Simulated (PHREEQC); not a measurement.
Predominance of Ca at 25 °C: total Ca 2e-05 mol/kgw, in an inert sodium salt; pH is set by adding NaOH or an inert acid, and the ionic strength runs from 0.10 to 0.72 mol/kgw over the map. No CO2 enters from the air. The second axis is log10 of total P in mol/kgw; Ca is present as Ca, under 0.21 atm of O2. Only these solids could form: Portlandite, Hydroxyapatite.  Each point names the form that holds most of the Ca.

All values are PHREEQC results (ion-association model, wateq4f.dat), not measurements.

```
log total P | pH from 1 to 13 in steps of 1
  -1.2 | AAAAAACCBBBBB
  -1.7 | AAAAAAABBBBBB
  -2.2 | AAAAAAAABBBBB
  -2.7 | AAAAAAAABBBBB
  -3.2 | AAAAAAAABBBBB
  -3.7 | AAAAAAAAABBBB
  -4.2 | AAAAAAAAABBBB
  -4.7 | AAAAAAAAABBBB
  -5.2 | AAAAAAAAAAABB
  -5.7 | AAAAAAAAAAAAA
  -6.2 | AAAAAAAAAAAAA
  -6.7 | AAAAAAAAAAAAA
  -7.2 | AAAAAAAAAAAAA
```

Key: A = Ca+2, B = Hydroxyapatite (solid), C = CaHPO4 (aq).

Phases and species missing from the database can't appear, and slow reactions may keep a real system off this map. H3PO4, which wateq4f.dat lacks, is added to it with the constant of phreeqc.dat.
